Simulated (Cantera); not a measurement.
Input: 1 mol SiCl4, a varied amount of C2H4, 7 mol H2, equilibrated at 1.00 bar.

Points: T (K) = 1225, 1325, 1425, 1525, 1625, 1725, 1825, 1925, 2025, 2125, 2225, 2325, 2425, 2525; n(C2H4) (mol) = 0.13, 0.25, 0.37, 0.49, 0.61, 0.73, 0.85, 0.97, 1.1, 1.2, 1.3, 1.5.

Cantera's Mixture.equilibrate('TP', solver="vcs", rtol=1e-11, max_steps=5000) on the NASA tables stopped like this:

```
ERROR: FAILURE its = 5001!

*******************************************************************************
CanteraError thrown by MultiPhase::equilibrate:
VCS solver failed. Return code: -1
*******************************************************************************
```

Question: What got this run through?

Answer: This is not unique; one that fits is The failure is numerical, not chemical. The same input converged with solver="gibbs", rtol=1e-10, max_steps=50000, and the result passed a check of the equilibrium conditions:
```
   1225       0.13  SiC(b)
   1225       0.25  C(gr) + SiC(b)
   1225       0.37  C(gr) + SiC(b)
   1225       0.49  C(gr) + SiC(b)
   1225       0.61  C(gr) + SiC(b)
   1225       0.73  C(gr) + SiC(b)
   1225       0.85  C(gr) + SiC(b)
   1225       0.97  C(gr) + SiC(b)
   1225        1.1  C(gr) + SiC(b)
   1225        1.2  C(gr) + SiC(b)
   1225        1.3  C(gr) + SiC(b)
   1225        1.5  C(gr) + SiC(b)
   1325       0.13  SiC(b)
   1325       0.25  SiC(b)
   1325       0.37  C(gr) + SiC(b)
   1325       0.49  C(gr) + SiC(b)
   1325       0.61  C(gr) + SiC(b)
   1325       0.73  C(gr) + SiC(b)
   1325       0.85  C(gr) + SiC(b)
   1325       0.97  C(gr) + SiC(b)
   1325        1.1  C(gr) + SiC(b)
   1325        1.2  C(gr) + SiC(b)
   1325        1.3  C(gr) + SiC(b)
   1325        1.5  C(gr) + SiC(b)
   1425       0.13  SiC(b)
   1425       0.25  SiC(b)
   1425       0.37  C(gr) + SiC(b)
   1425       0.49  C(gr) + SiC(b)
   1425       0.61  C(gr) + SiC(b)
   1425       0.73  C(gr) + SiC(b)
   1425       0.85  C(gr) + SiC(b)
   1425       0.97  C(gr) + SiC(b)
   1425        1.1  C(gr) + SiC(b)
   1425        1.2  C(gr) + SiC(b)
   1425        1.3  C(gr) + SiC(b)
   1425        1.5  C(gr) + SiC(b)
   1525       0.13  SiC(b)
   1525       0.25  SiC(b)
   1525       0.37  SiC(b)
   1525       0.49  C(gr) + SiC(b)
   1525       0.61  C(gr) + SiC(b)
   1525       0.73  C(gr) + SiC(b)
   1525       0.85  C(gr) + SiC(b)
   1525       0.97  C(gr) + SiC(b)
   1525        1.1  C(gr) + SiC(b)
   1525        1.2  C(gr) + SiC(b)
   1525        1.3  C(gr) + SiC(b)
   1525        1.5  C(gr) + SiC(b)
   1625       0.13  SiC(b)
   1625       0.25  SiC(b)
   1625       0.37  SiC(b)
   1625       0.49  C(gr) + SiC(b)
   1625       0.61  C(gr) + SiC(b)
   1625       0.73  C(gr) + SiC(b)
   1625       0.85  C(gr) + SiC(b)
   1625       0.97  C(gr) + SiC(b)
   1625        1.1  C(gr) + SiC(b)
   1625        1.2  C(gr) + SiC(b)
   1625        1.3  C(gr) + SiC(b)
   1625        1.5  C(gr) + SiC(b)
   1725       0.13  SiC(b)
   1725       0.25  SiC(b)
   1725       0.37  SiC(b)
   1725       0.49  C(gr) + SiC(b)
   1725       0.61  C(gr) + SiC(b)
   1725       0.73  C(gr) + SiC(b)
   1725       0.85  C(gr) + SiC(b)
   1725       0.97  C(gr) + SiC(b)
   1725        1.1  C(gr) + SiC(b)
   1725        1.2  C(gr) + SiC(b)
   1725        1.3  C(gr) + SiC(b)
   1725        1.5  C(gr) + SiC(b)
   1825       0.13  SiC(b)
   1825       0.25  SiC(b)
   1825       0.37  SiC(b)
   1825       0.49  C(gr) + SiC(b)
   1825       0.61  C(gr) + SiC(b)
   1825       0.73  C(gr) + SiC(b)
   1825       0.85  C(gr) + SiC(b)
   1825       0.97  C(gr) + SiC(b)
   1825        1.1  C(gr) + SiC(b)
   1825        1.2  C(gr) + SiC(b)
   1825        1.3  C(gr) + SiC(b)
   1825        1.5  C(gr) + SiC(b)
   1925       0.13  SiC(b)
   1925       0.25  SiC(b)
   1925       0.37  SiC(b)
   1925       0.49  C(gr) + SiC(b)
   1925       0.61  C(gr) + SiC(b)
   1925       0.73  C(gr) + SiC(b)
   1925       0.85  C(gr) + SiC(b)
   1925       0.97  C(gr) + SiC(b)
   1925        1.1  C(gr) + SiC(b)
   1925        1.2  C(gr) + SiC(b)
   1925        1.3  C(gr) + SiC(b)
   1925        1.5  C(gr) + SiC(b)
   2025       0.13  SiC(b)
   2025       0.25  SiC(b)
   2025       0.37  C(gr) + SiC(b)
   2025       0.49  C(gr) + SiC(b)
   2025       0.61  C(gr) + SiC(b)
   2025       0.73  C(gr) + SiC(b)
   2025       0.85  C(gr) + SiC(b)
   2025       0.97  C(gr) + SiC(b)
   2025        1.1  C(gr) + SiC(b)
   2025        1.2  C(gr) + SiC(b)
   2025        1.3  C(gr) + SiC(b)
   2025        1.5  C(gr) + SiC(b)
   2125       0.13  SiC(b)
   2125       0.25  SiC(b)
   2125       0.37  C(gr) + SiC(b)
   2125       0.49  C(gr) + SiC(b)
   2125       0.61  C(gr) + SiC(b)
   2125       0.73  C(gr) + SiC(b)
   2125       0.85  C(gr) + SiC(b)
   2125       0.97  C(gr) + SiC(b)
   2125        1.1  C(gr) + SiC(b)
   2125        1.2  C(gr) + SiC(b)
   2125        1.3  C(gr) + SiC(b)
   2125        1.5  C(gr) + SiC(b)
   2225       0.13  SiC(b)
   2225       0.25  SiC(b)
   2225       0.37  C(gr) + SiC(b)
   2225       0.49  C(gr) + SiC(b)
   2225       0.61  C(gr) + SiC(b)
   2225       0.73  C(gr) + SiC(b)
   2225       0.85  C(gr) + SiC(b)
   2225       0.97  C(gr) + SiC(b)
   2225        1.1  C(gr) + SiC(b)
   2225        1.2  C(gr) + SiC(b)
   2225        1.3  C(gr) + SiC(b)
   2225        1.5  C(gr) + SiC(b)
   2325       0.13  SiC(b)
   2325       0.25  SiC(b)
   2325       0.37  C(gr) + SiC(b)
   2325       0.49  C(gr) + SiC(b)
   2325       0.61  C(gr) + SiC(b)
   2325       0.73  C(gr) + SiC(b)
   2325       0.85  C(gr) + SiC(b)
   2325       0.97  C(gr) + SiC(b)
   2325        1.1  C(gr) + SiC(b)
   2325        1.2  C(gr) + SiC(b)
   2325        1.3  C(gr) + SiC(b)
   2325        1.5  C(gr) + SiC(b)
   2425       0.13  SiC(b)
   2425       0.25  SiC(b)
   2425       0.37  C(gr) + SiC(b)
   2425       0.49  C(gr) + SiC(b)
   2425       0.61  C(gr) + SiC(b)
   2425       0.73  C(gr)
```

The gas is ideal and each condensed phase is pure. The tables' values for SiCl3 are old estimates.
